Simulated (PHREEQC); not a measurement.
0.095 g of hydrous ferric oxide (600 m²/g; 0.2 weak and 0.005 strong sites per Fe, Dzombak-Morel constants, diffuse double layer) in 1 kg of water with 0.001 mol/kgw of an inert sodium salt and 0.0005 mmol/kgw CaCl2 and 0.6 mmol/kgw CuSO4, at 25 °C; the pH is set by adding NaOH or the inert anion's acid. Oxygen is held at 0.21 atm. No CO2 enters from the air. No solid was allowed to form.

All values are PHREEQC results (ion-association model, wateq4f.dat), not measurements.

Question: Predict Ca sorbed (%) at pH = 4.67, 9.33, 10.

Answer: 
```csv
pH,Ca sorbed (%)
4.67,0.0
9.33,0.5
10,9.9
```

Along this series the solution becomes supersaturated in solids that the run did not let form, among them Tenorite, Brochantite, Antlerite. The database's constant for dissolved Cu(OH)2 is higher than later reviews accept.
